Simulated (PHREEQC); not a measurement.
PHREEQC input (ion-association model, phreeqc.dat):

```
SOLUTION 1
  temp 25
  units mol/kgw
  pH 7 charge
  S(6) 0.36
  Cu(2) 0.36
  Cl 1
END
```

Output (species under 1e-12 mol/kgw left out):

```
Initial solution 1.

-----------------------------Solution composition------------------------------

	Elements           Molality       Moles

	Cl                1.000e+00   1.000e+00
	Cu(2)             3.600e-01   3.600e-01
	S(6)              3.600e-01   3.600e-01

----------------------------Description of solution----------------------------

                                       pH  =   0.284      Charge balance
                                       pe  =   4.000
    Specific Conductance (µS/cm,  25°C)  = 199516
                        Density (g/cm³)  =   1.06403
                               Volume (L)  =   1.02810
                        Activity of water  =   0.961
                 Ionic strength (mol/kgw)  =   1.508e+00
                       Mass of water (kg)  =   1.000e+00
                 Total alkalinity (eq/kg)  =  -1.000e+00
                       Temperature (°C)  =  25.00
                  Electrical balance (eq)  =  -1.588e-14
 Percent error, 100*(Cat-|An|)/(Cat+|An|)  =  -0.00
                               Iterations  =  10
                                  Total H  = 1.120124e+02
                                  Total O  = 5.694622e+01

----------------------------Distribution of species----------------------------

                                               Log       Log       Log    mole V
   Species          Molality    Activity  Molality  Activity     Gamma  cm³/mol

   H+              7.098e-01   5.198e-01    -0.149    -0.284    -0.135      0.00
   H2O             5.551e+01   9.613e-01     1.744    -0.017     0.000     18.07
Cl            1.000e+00
   Cl-             8.786e-01   5.191e-01    -0.056    -0.285    -0.229     19.14
   CuCl+           9.879e-02   5.689e-02    -1.005    -1.245    -0.240      3.10
   CuCl2           1.121e-02   1.586e-02    -1.950    -1.800     0.151     31.02
   CuCl3-          5.073e-05   2.922e-05    -4.295    -4.534    -0.240     (0)
   CuCl4-2         5.145e-07   7.602e-08    -6.289    -7.119    -0.830     (0)
Cu(2)         3.600e-01
   Cu+2            2.199e-01   4.072e-02    -0.658    -1.390    -0.732    -24.86
   CuCl+           9.879e-02   5.689e-02    -1.005    -1.245    -0.240      3.10
   CuSO4           3.004e-02   4.251e-02    -1.522    -1.372     0.151     13.09
   CuCl2           1.121e-02   1.586e-02    -1.950    -1.800     0.151     31.02
   CuCl3-          5.073e-05   2.922e-05    -4.295    -4.534    -0.240     (0)
   CuCl4-2         5.145e-07   7.602e-08    -6.289    -7.119    -0.830     (0)
   CuOH+           1.307e-09   7.529e-10    -8.884    -9.123    -0.240     (0)
H(0)          2.704e-12
   H2              1.352e-12   1.913e-12   -11.869   -11.718     0.151     28.61
S(6)          3.600e-01
   HSO4-           2.902e-01   2.584e-01    -0.537    -0.588    -0.050     41.28
   SO4-2           3.976e-02   5.113e-03    -1.401    -2.291    -0.891     19.03
   CuSO4           3.004e-02   4.251e-02    -1.522    -1.372     0.151     13.09

------------------------------Saturation indices-------------------------------

  Phase               SI** log IAP   log K(298 K,   1 atm)

  H2(g)            -8.62    -11.72   -3.10  H2
  H2O(g)           -1.52     -0.02    1.50  H2O
  O2(g)           -66.09    -68.98   -2.89  O2

**For a gas, SI = log10(fugacity). Fugacity = pressure * phi / 1 atm.
  For ideal gases, phi = 1.
```

No solid was allowed to form. Ionic strength above about 0.7 mol/kgw puts this run outside the model's range. Rows of some solids may be left out of the saturation table. The pe isn't typed and stays at its default of 4, so the indices of metals, sulfur and redox gases mean little. The printed conductance leaves out ions that have no diffusion coefficient in the database.
